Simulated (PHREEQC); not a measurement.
**Phosphoric acid bath with mixed reagents**

Solution A (0.014 mol/kgw NaH2PO4, 0.0012 mol/kgw HCl and 0.046 mol/kgw ZnSO4) is mixed with solution B (5.1 mmol/kgw K3PO4, 20 mmol/kgw TMAH and 0.75 mmol/kgw NaF) at 25 °C; shares are by mass of water, 1 kg in all. Oxygen alone is held at its pressure in air (log pO2 = -0.68). No CO2 enters from the air. Solids allowed: Zn(OH)2-e, Zn4(OH)6SO4, Zn5(OH)8Cl2, Zn3(PO4)2:4w, Halite, Mirabilite, Goslarite, ZnF2. Others were left out.

The series has 11 steps of share of solution B, from 0 to 1.

All values are PHREEQC results (ion-association model, wateq4f.dat), not measurements.

### Question
Which solids form, in which order, and at which step of the series does each first stand?

### Answer
Zn3(PO4)2:4w from share of solution B = 0.1 (pH 4.32), last present at share of solution B = 0.8; Zn4(OH)6SO4 from share of solution B = 0.6 (pH 7.01), last present at share of solution B = 0.6; Zn(OH)2-e from share of solution B = 0.7 (pH 8.64), last present at share of solution B = 0.9.

(CH3)4N+ isn't in the database: it is added as a free cation with an ion size of 4 Å. H3PO4, which wateq4f.dat lacks, is added to it with the constant of phreeqc.dat. The database has no phosphate complexes of Zn.
